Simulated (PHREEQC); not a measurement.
PHREEQC input (ion-association model, wateq4f.dat):

```
SOLUTION 1
  temp 60
  units mol/kgw
  pH 7 charge
  As(5) 0.00036
  Na 0.0015
  Cl 0.0246
  Fe(3) 0.0082
END
```

Output:

```
Initial solution 1.

-----------------------------Solution composition------------------------------

	Elements           Molality       Moles

	As(5)             3.600e-04   3.600e-04
	Cl                2.460e-02   2.460e-02
	Fe(3)             8.200e-03   8.200e-03
	Na                1.500e-03   1.500e-03

----------------------------Description of solution----------------------------

                                       pH  =   2.316      Charge balance
                                       pe  =   4.000
                        Activity of water  =   0.999
                 Ionic strength (mol/kgw)  =   3.633e-02
                       Mass of water (kg)  =   1.000e+00
                 Total alkalinity (eq/kg)  =  -1.526e-02
                       Temperature (°C)  =  60.00
                  Electrical balance (eq)  =  -5.732e-15
 Percent error, 100*(Cat-|An|)/(Cat+|An|)  =  -0.00
                               Iterations  =  13
                                  Total H  = 1.110259e+02
                                  Total O  = 5.551461e+01

----------------------------Distribution of species----------------------------

                                               Log       Log       Log    mole V
   Species          Molality    Activity  Molality  Activity     Gamma  cm³/mol

   H+              5.628e-03   4.834e-03    -2.250    -2.316    -0.066      0.00
   OH-             2.334e-11   1.919e-11   -10.632   -10.717    -0.085     (0)
   H2O             5.551e+01   9.993e-01     1.744    -0.000     0.000     18.32
As(5)         3.600e-04
   H3AsO4          1.861e-04   1.876e-04    -3.730    -3.727     0.004     (0)
   H2AsO4-         1.739e-04   1.442e-04    -3.760    -3.841    -0.081     (0)
   HAsO4-2         5.009e-09   2.366e-09    -8.300    -8.626    -0.326     (0)
   AsO4-3          1.281e-17   2.370e-18   -16.892   -17.625    -0.733     (0)
Cl            2.460e-02
   Cl-             2.374e-02   1.954e-02    -1.625    -1.709    -0.085     (0)
   FeCl+2          8.295e-04   4.011e-04    -3.081    -3.397    -0.316     (0)
   FeCl2+          1.564e-05   1.297e-05    -4.806    -4.887    -0.081     (0)
   FeCl3           2.513e-08   2.534e-08    -7.600    -7.596     0.004     (0)
Fe(3)         8.200e-03
   FeOH+2          4.395e-03   2.125e-03    -2.357    -2.673    -0.316     (0)
   Fe+3            9.910e-04   2.518e-04    -3.004    -3.599    -0.595     (0)
   FeCl+2          8.295e-04   4.011e-04    -3.081    -3.397    -0.316     (0)
   Fe2(OH)2+4      6.693e-04   3.331e-05    -3.174    -4.477    -1.303     (0)
   Fe(OH)2+        5.703e-04   4.772e-04    -3.244    -3.321    -0.077     (0)
   Fe3(OH)4+5      2.005e-05   1.845e-07    -4.698    -6.734    -2.036     (0)
   FeCl2+          1.564e-05   1.297e-05    -4.806    -4.887    -0.081     (0)
   Fe(OH)3         4.937e-08   4.979e-08    -7.307    -7.303     0.004     (0)
   FeCl3           2.513e-08   2.534e-08    -7.600    -7.596     0.004     (0)
   Fe(OH)4-        3.951e-14   3.306e-14   -13.403   -13.481    -0.077     (0)
H(0)          2.401e-16
   H2              1.201e-16   1.211e-16   -15.921   -15.917     0.004     (0)
Na            1.500e-03
   Na+             1.500e-03   1.247e-03    -2.824    -2.904    -0.080     (0)
O(0)          0.000e+00
   O2              0.000e+00   0.000e+00   -50.442   -50.438     0.004     (0)

------------------------------Saturation indices-------------------------------

  Phase               SI** log IAP   log K(333 K,   1 atm)

  As2O5(cr)       -15.10     -7.45    7.65  As2O5
  Fe(OH)2.7Cl.3     5.18      2.14   -3.04  Fe(OH)2.7Cl0.3
  Fe(OH)3(a)       -1.54      3.35    4.89  Fe(OH)3
  Goethite          5.46      3.35   -2.12  FeOOH
  H2(g)           -12.63    -15.92   -3.29  H2
  H2O(g)           -0.70     -0.00    0.70  H2O
  Halite           -6.27     -4.61    1.65  NaCl
  Hematite         13.08      6.70   -6.38  Fe2O3
  Maghemite         0.31      6.70    6.39  Fe2O3
  O2(g)           -47.37    -50.44   -3.06  O2
  Scorodite        -0.98    -21.22  -20.25  FeAsO4:2H2O

**For a gas, SI = log10(fugacity). Fugacity = pressure * phi / 1 atm.
  For ideal gases, phi = 1.
```

This is a speciation only: nothing precipitates in the calculation. Examples of supersaturated solids here: Hematite (slow to form), Goethite (slow to form). Others may be too. Complexes and solids missing from the database can't appear. The database's scorodite may be far more soluble than the real mineral, and it has no iron arsenate complexes; the constant wasn't checked at its source. At this temperature some constants are extrapolated from 25 °C, and those without enthalpy data are left unchanged. Rows of some solids may be left out of the saturation table. The pe isn't typed and stays at its default of 4, so the indices of metals, sulfur and redox gases mean little. Solids whose constants lack an enthalpy keep their 25 °C log K in the table.
